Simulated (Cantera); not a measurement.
Dilute partial oxidation

An isothermal, constant-pressure homogeneous reactor starts with 2.22 % C₂H₄, 1.45 % O₂, 96.3 % N₂, equivalence ratio 4.6, at 1400 K and 1.01 bar.

Model: GRI-Mech 3.0 (53 species, 325 reactions), integrated in Cantera. GRI-Mech 3.0 was tuned for natural gas; its chemistry of ethylene as a main component is partial and can be far from experiment. GRI-Mech 3.0 stops at C3 and has no aromatics, soot or wall deposition, so with more carbon than oxygen in the feed, carbon stays in small species such as C2H2 where larger ones or solid carbon would form.

```json
[
 {"t (s)": "0.000400", "x C₂H₄": "0.00929", "x O₂": "0.00490", "x HO₂": "7.80e-6", "x CH₂O": "0.000176", "x N₂O": "3.08e-9", "x C₂H": "6.88e-8"},
 {"t (s)": "0.00113", "x C₂H₄": "0.00553", "x O₂": "0.00231", "x HO₂": "1.50e-6", "x CH₂O": "4.91e-5", "x N₂O": "3.57e-9", "x C₂H": "2.46e-8"},
 {"t (s)": "0.00321", "x C₂H₄": "0.00297", "x O₂": "0.00110", "x HO₂": "3.63e-7", "x CH₂O": "1.32e-5", "x N₂O": "3.32e-9", "x C₂H": "1.10e-8"},
 {"t (s)": "0.00907", "x C₂H₄": "0.00134", "x O₂": "0.000530", "x HO₂": "1.03e-7", "x CH₂O": "3.67e-6", "x N₂O": "2.61e-9", "x C₂H": "5.25e-9"},
 {"t (s)": "0.0257", "x C₂H₄": "0.000537", "x O₂": "0.000244", "x HO₂": "3.05e-8", "x CH₂O": "1.11e-6", "x N₂O": "1.66e-9", "x C₂H": "2.56e-9"},
 {"t (s)": "0.0727", "x C₂H₄": "0.000254", "x O₂": "9.65e-5", "x HO₂": "7.75e-9", "x CH₂O": "3.54e-7", "x N₂O": "7.18e-10", "x C₂H": "1.23e-9"},
 {"t (s)": "0.206", "x C₂H₄": "0.000188", "x O₂": "2.89e-5", "x HO₂": "1.45e-9", "x CH₂O": "1.03e-7", "x N₂O": "1.42e-10", "x C₂H": "6.09e-10"},
 {"t (s)": "0.583", "x C₂H₄": "0.000178", "x O₂": "4.51e-6", "x HO₂": "1.64e-10", "x CH₂O": "2.12e-8", "x N₂O": "7.04e-12", "x C₂H": "3.84e-10"},
 {"t (s)": "1.65", "x C₂H₄": "0.000179", "x O₂": "7.33e-8", "x HO₂": "2.50e-12", "x CH₂O": "6.74e-9", "x N₂O": "<1e-12", "x C₂H": "3.44e-10"},
 {"t (s)": "4.67", "x C₂H₄": "0.000183", "x O₂": "<1e-12", "x HO₂": "<1e-12", "x CH₂O": "6.35e-9", "x N₂O": "<1e-12", "x C₂H": "3.39e-10"},
 {"t (s)": "13.2", "x C₂H₄": "0.000190", "x O₂": "<1e-12", "x HO₂": "<1e-12", "x CH₂O": "5.85e-9", "x N₂O": "<1e-12", "x C₂H": "3.32e-10"},
 {"t (s)": "37.4", "x C₂H₄": "0.000196", "x O₂": "<1e-12", "x HO₂": "<1e-12", "x CH₂O": "4.72e-9", "x N₂O": "<1e-12", "x C₂H": "3.20e-10"},
 {"t (s)": "106", "x C₂H₄": "0.000200", "x O₂": "<1e-12", "x HO₂": "<1e-12", "x CH₂O": "3.02e-9", "x N₂O": "<1e-12", "x C₂H": "2.91e-10"},
 {"t (s)": "300", "x C₂H₄": "0.000199", "x O₂": "<1e-12", "x HO₂": "<1e-12", "x CH₂O": "1.41e-9", "x N₂O": "<1e-12", "x C₂H": "2.42e-10"}
]
```
x: mole fraction; the columns are a selection and need not sum to one.

Equilibrium at this temperature and pressure: C₂H₄ 2.45e-5, O₂ <1e-12, HO₂ <1e-12, CH₂O 4.42e-10, N₂O <1e-12, C₂H 2.16e-11 (gas phase only).
